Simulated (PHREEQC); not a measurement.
PHREEQC input (ion-association model, phreeqc.dat):

```
SOLUTION 1
  temp 20
  units mmol/kgw
  pH 7 charge
  S(-2) 0.026
  Na 0.0276
  Cl 0.54
  Zn 0.27
END
```

Output:

```
Initial solution 1.

-----------------------------Solution composition------------------------------

	Elements           Molality       Moles

	Cl                5.400e-04   5.400e-04
	Na                2.760e-05   2.760e-05
	S(-2)             2.600e-05   2.600e-05
	Zn                2.700e-04   2.700e-04

----------------------------Description of solution----------------------------

                                       pH  =   6.885      Charge balance
                                       pe  =   4.000
    Specific Conductance (µS/cm,  20°C)  = 60
                        Density (g/cm³)  =   0.99824
                               Volume (L)  =   1.00180
                        Activity of water  =   1.000
                 Ionic strength (mol/kgw)  =   7.950e-04
                       Mass of water (kg)  =   1.000e+00
                 Total alkalinity (eq/kg)  =   2.760e-05
                       Temperature (°C)  =  20.00
                  Electrical balance (eq)  =   5.082e-20
 Percent error, 100*(Cat-|An|)/(Cat+|An|)  =   0.00
                               Iterations  =  12
                                  Total H  = 1.110125e+02
                                  Total O  = 5.550622e+01

----------------------------Distribution of species----------------------------

                                               Log       Log       Log    mole V
   Species          Molality    Activity  Molality  Activity     Gamma  cm³/mol

   H+              1.344e-07   1.304e-07    -6.871    -6.885    -0.013      0.00
   OH-             5.418e-08   5.248e-08    -7.266    -7.280    -0.014     -4.33
   H2O             5.551e+01   1.000e+00     1.744    -0.000     0.000     18.05
Cl            5.400e-04
   Cl-             5.397e-04   5.228e-04    -3.268    -3.282    -0.014     17.90
   ZnCl+           2.613e-07   2.532e-07    -6.583    -6.597    -0.014    -19.19
   ZnOHCl          2.988e-08   2.988e-08    -7.525    -7.525     0.000     (0)
   ZnCl2           1.358e-10   1.358e-10    -9.867    -9.867     0.000    112.53
   ZnCl3-          7.976e-14   7.727e-14   -13.098   -13.112    -0.014     16.46
   ZnCl4-2         2.205e-17   1.945e-17   -16.657   -16.711    -0.055    144.42
H(0)          2.533e-25
   H2              1.267e-25   1.267e-25   -24.897   -24.897     0.000     28.61
Na            2.760e-05
   Na+             2.760e-05   2.674e-05    -4.559    -4.573    -0.014     -1.77
   NaOH            1.403e-22   1.404e-22   -21.853   -21.853     0.000     (0)
O(0)          0.000e+00
   O2              0.000e+00   0.000e+00   -44.227   -44.227     0.000     29.98
S(-2)         2.600e-05
   Zn(HS)2         1.299e-05   1.299e-05    -4.886    -4.886     0.000     (0)
   H2S             1.086e-08   1.086e-08    -7.964    -7.964     0.000     37.14
   HS-             8.404e-09   8.140e-09    -8.076    -8.089    -0.014     20.35
   Zn(HS)3-        1.578e-12   1.529e-12   -11.802   -11.816    -0.014     (0)
   S-2             6.033e-15   5.321e-15   -14.219   -14.274    -0.055     (0)
Zn            2.700e-04
   Zn+2            2.552e-04   2.251e-04    -3.593    -3.648    -0.055    -25.02
   Zn(HS)2         1.299e-05   1.299e-05    -4.886    -4.886     0.000     (0)
   ZnOH+           1.328e-06   1.287e-06    -5.877    -5.891    -0.014     (0)
   ZnCl+           2.613e-07   2.532e-07    -6.583    -6.597    -0.014    -19.19
   Zn(OH)2         1.666e-07   1.666e-07    -6.778    -6.778     0.000     (0)
   ZnOHCl          2.988e-08   2.988e-08    -7.525    -7.525     0.000     (0)
   ZnCl2           1.358e-10   1.358e-10    -9.867    -9.867     0.000    112.53
   Zn(OH)3-        4.169e-12   4.039e-12   -11.380   -11.394    -0.014     (0)
   Zn(HS)3-        1.578e-12   1.529e-12   -11.802   -11.816    -0.014     (0)
   ZnCl3-          7.976e-14   7.727e-14   -13.098   -13.112    -0.014     16.46
   ZnCl4-2         2.205e-17   1.945e-17   -16.657   -16.711    -0.055    144.42
   Zn(OH)4-2       5.570e-18   4.908e-18   -17.254   -17.309    -0.055     (0)

------------------------------Saturation indices-------------------------------

  Phase               SI** log IAP   log K(293 K,   1 atm)

  H2(g)           -21.81    -24.90   -3.09  H2
  H2O(g)           -1.63     -0.00    1.63  H2O
  H2S(g)           -6.97    -14.97   -8.00  H2S
  Halite           -9.42     -7.85    1.57  NaCl
  O2(g)           -41.37    -44.23   -2.85  O2
  Sphalerite        6.87     -4.85  -11.72  ZnS
  Sulfur            8.80     13.81    5.00  S
  Zn(OH)2(e)       -1.38     10.12   11.50  Zn(OH)2

**For a gas, SI = log10(fugacity). Fugacity = pressure * phi / 1 atm.
  For ideal gases, phi = 1.
```

No solid was allowed to form. Examples of supersaturated solids here: Sphalerite (slow to form). Others may be too. Complexes and solids missing from the database can't appear. Rows of some solids may be left out of the saturation table. The pe isn't typed and stays at its default of 4, so the indices of metals, sulfur and redox gases mean little.
